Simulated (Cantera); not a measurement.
A closed system holds: 1 mol CO, 0.55 mol NH3, 4.6 mol H2, equilibrated at 2273.15 K and 105 Torr.

Cantera equilibrium calculation (NASA polynomials, part measured and part estimated; ideal gas, pure solids and liquids). Candidate condensed phases: C, C6H6, C7H8, C8H18, H2O; 136 gas species. Kinetics and transport are ignored.

Base state: H2 0.792, CO 0.148, N2 0.0406, H 0.0200, H2O 7.32e-5, HCN 6.89e-5 (mole fractions); condensed: gas only.

Q: What changes in the equilibrium state with this change: NH3 from 0.55 to 2.9 mol?

A: 
```
species   before    after
-------  -------  -------
H2         0.792    0.767
N2        0.0406    0.126
CO         0.148   0.0868
H         0.0200   0.0197
HCN      6.89e-5  6.83e-5
H2O      7.32e-5  7.29e-5
```

Q: What changes in the equilibrium state with this change: temperature from 2273.15 K to 573.15 K?

A: 
```tsv
species	before	after
H2	0.792	0.515
CH4	2.01e-7	0.213
H2O	7.32e-5	0.213
H	0.0200	<1e-9
CO	0.148	1.14e-6
N2	0.0406	0.0581
HCN	6.89e-5	<1e-9
NH3	2.68e-7	0.000841
CO2	2.47e-6	1.93e-5
```
